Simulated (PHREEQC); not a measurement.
PHREEQC input (ion-association model, wateq4f.dat):

```
SOLUTION 1
  temp 25
  units mmol/kgw
  pH 7 charge
  Cl 21.46
  S(6) 7.5
  Zn 7.5
  Cu(2) 0.23
END
```

Output (species under 1e-10 mol/kgw left out):

```
Initial solution 1.

-----------------------------Solution composition------------------------------

	Elements           Molality       Moles

	Cl                2.146e-02   2.146e-02
	Cu(2)             2.300e-04   2.300e-04
	S(6)              7.500e-03   7.500e-03
	Zn                7.500e-03   7.500e-03

----------------------------Description of solution----------------------------

                                       pH  =   1.808      Charge balance
                                       pe  =   4.000
                        Activity of water  =   0.999
                 Ionic strength (mol/kgw)  =   4.052e-02
                       Mass of water (kg)  =   1.000e+00
                 Total alkalinity (eq/kg)  =  -2.100e-02
                       Temperature (°C)  =  25.00
                  Electrical balance (eq)  =   1.693e-17
 Percent error, 100*(Cat-|An|)/(Cat+|An|)  =   0.00
                               Iterations  =  10
                                  Total H  = 1.110334e+02
                                  Total O  = 5.553622e+01

----------------------------Distribution of species----------------------------

                                               Log       Log       Log    mole V
   Species          Molality    Activity  Molality  Activity     Gamma  cm³/mol

   H+              1.806e-02   1.558e-02    -1.743    -1.808    -0.064      0.00
   H2O             5.551e+01   9.991e-01     1.744    -0.000     0.000     18.07
Cl            2.146e-02
   Cl-             2.127e-02   1.758e-02    -1.672    -1.755    -0.083     (0)
   ZnCl+           1.774e-04   1.472e-04    -3.751    -3.832    -0.081     (0)
   CuCl+           5.578e-06   4.627e-06    -5.254    -5.335    -0.081     (0)
   ZnCl2           2.684e-06   2.709e-06    -5.571    -5.567     0.004     (0)
   ZnCl3-          6.443e-08   5.344e-08    -7.191    -7.272    -0.081     (0)
   CuCl2           4.328e-08   4.368e-08    -7.364    -7.360     0.004     (0)
   ZnCl4-2         9.584e-10   4.709e-10    -9.018    -9.327    -0.309     (0)
   ZnOHCl          1.151e-10   1.161e-10    -9.939    -9.935     0.004     (0)
Cu(2)         2.300e-04
   Cu+2            1.924e-04   9.778e-05    -3.716    -4.010    -0.294     (0)
   CuSO4           3.196e-05   3.226e-05    -4.495    -4.491     0.004     (0)
   CuCl+           5.578e-06   4.627e-06    -5.254    -5.335    -0.081     (0)
   CuCl2           4.328e-08   4.368e-08    -7.364    -7.360     0.004     (0)
S(6)          7.500e-03
   SO4-2           3.301e-03   1.616e-03    -2.481    -2.792    -0.310     (0)
   HSO4-           2.936e-03   2.447e-03    -2.532    -2.611    -0.079     (0)
   ZnSO4           1.167e-03   1.178e-03    -2.933    -2.929     0.004     (0)
   Zn(SO4)2-2      3.211e-05   1.547e-05    -4.493    -4.810    -0.317     (0)
   CuSO4           3.196e-05   3.226e-05    -4.495    -4.491     0.004     (0)
Zn            7.500e-03
   Zn+2            6.121e-03   3.110e-03    -2.213    -2.507    -0.294     (0)
   ZnSO4           1.167e-03   1.178e-03    -2.933    -2.929     0.004     (0)
   ZnCl+           1.774e-04   1.472e-04    -3.751    -3.832    -0.081     (0)
   Zn(SO4)2-2      3.211e-05   1.547e-05    -4.493    -4.810    -0.317     (0)
   ZnCl2           2.684e-06   2.709e-06    -5.571    -5.567     0.004     (0)
   ZnCl3-          6.443e-08   5.344e-08    -7.191    -7.272    -0.081     (0)
   ZnCl4-2         9.584e-10   4.709e-10    -9.018    -9.327    -0.309     (0)
   ZnOH+           2.625e-10   2.187e-10    -9.581    -9.660    -0.079     (0)
   ZnOHCl          1.151e-10   1.161e-10    -9.939    -9.935     0.004     (0)

------------------------------Saturation indices-------------------------------

  Phase               SI** log IAP   log K(298 K,   1 atm)

  Antlerite       -15.88     -7.59    8.29  Cu3(OH)4SO4
  Atacamite       -11.69     -4.35    7.34  Cu2(OH)3Cl
  Bianchite        -3.54     -5.30   -1.76  ZnSO4:6H2O
  Brochantite     -23.33     -7.99   15.34  Cu4(OH)6SO4
  Chalcanthite     -4.16     -6.80   -2.64  CuSO4:5H2O
  Cu(OH)2          -9.04     -0.40    8.64  Cu(OH)2
  CuOCuSO4        -18.73     -7.20   11.53  CuO:CuSO4
  CuSO4            -9.81     -6.80    3.01  CuSO4
  Goslarite        -3.34     -5.30   -1.96  ZnSO4:7H2O
  H2(g)           -11.62    -14.77   -3.15  H2
  H2O(g)           -1.51     -0.00    1.51  H2O
  Langite         -24.78     -7.99   16.79  Cu4(OH)6SO4:H2O
  Melanothallite  -11.25     -7.52    3.73  CuCl2
  O2(g)           -59.96    -62.85   -2.89  O2
  Tenorite         -8.02     -0.40    7.62  CuO
  Zincite(c)      -10.03      1.11   11.14  ZnO
  Zincosite        -8.31     -5.30    3.01  ZnSO4
  Zn(OH)2-a       -11.34      1.11   12.45  Zn(OH)2
  Zn(OH)2-b       -10.64      1.11   11.75  Zn(OH)2
  Zn(OH)2-c       -11.09      1.11   12.20  Zn(OH)2
  Zn(OH)2-e       -10.39      1.11   11.50  Zn(OH)2
  Zn(OH)2-g       -10.60      1.11   11.71  Zn(OH)2
  Zn2(OH)2SO4     -11.69     -4.19    7.50  Zn2(OH)2SO4
  Zn2(OH)3Cl      -16.55     -1.35   15.20  Zn2(OH)3Cl
  Zn3O(SO4)2      -28.51     -9.49   19.02  ZnO:2ZnSO4
  Zn4(OH)6SO4     -30.38     -1.98   28.40  Zn4(OH)6SO4
  Zn5(OH)8Cl2     -40.09     -1.59   38.50  Zn5(OH)8Cl2
  ZnCl2           -13.05     -6.02    7.03  ZnCl2
  ZnMetal         -36.26    -10.51   25.76  Zn
  ZnO(a)          -10.20      1.11   11.31  ZnO
  ZnSO4:H2O        -4.73     -5.30   -0.57  ZnSO4:H2O

**For a gas, SI = log10(fugacity). Fugacity = pressure * phi / 1 atm.
  For ideal gases, phi = 1.
```

Precipitation was switched off in this run. Rows of some solids may be left out of the saturation table. The pe isn't typed and stays at its default of 4, so the indices of metals, sulfur and redox gases mean little.
